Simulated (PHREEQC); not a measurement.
AlCl3 is added in steps, without added water, to 1 kg of water holding 0.11 mol H2SO4, 0.0024 mol Al2(SO4)3 and 0.028 mol MgSO4, at 62 °C. Oxygen is held at 0.21 atm. CO2 from the air is kept out. Only these solids could form: Brucite, Boehmite, Basaluminite, Epsomite.

Base run: PHREEQC, ion-association model, wateq4f.dat. Each further column changes one thing. The table gives pH.

```tsv
AlCl3 added (mol)	base	temperature from 62 to 80 °C	MgSO4 from 0.028 to 0.28 mol/kgw	MgSO4 from 0.028 to 0.0056 mol/kgw	no solid may form
0	1.08	1.11	1.39	1.04	1.08
0.006083	1.07	1.09	1.38	1.02	1.07
0.01217	1.05	1.08	1.37	1.01	1.05
0.01825	1.04	1.07	1.36	1.00	1.04
0.02433	1.03	1.06	1.35	0.99	1.03
0.03042	1.03	1.06	1.33	0.99	1.03
0.0365	1.02	1.05	1.32	0.98	1.02
0.04258	1.01	1.04	1.31	0.97	1.01
0.04867	1.00	1.04	1.30	0.97	1.00
0.05475	1.00	1.03	1.30	0.96	1.00
0.06083	0.99	1.02	1.29	0.96	0.99
0.06692	0.99	1.02	1.28	0.95	0.99
0.073	0.98	1.02	1.27	0.95	0.98
```

At this temperature some constants are extrapolated from 25 °C, and those without enthalpy data are left unchanged. The ionic strength passes 0.7 mol/kgw, the rough limit of the ion-association models, in part of: MgSO4 from 0.028 to 0.28 mol/kgw.
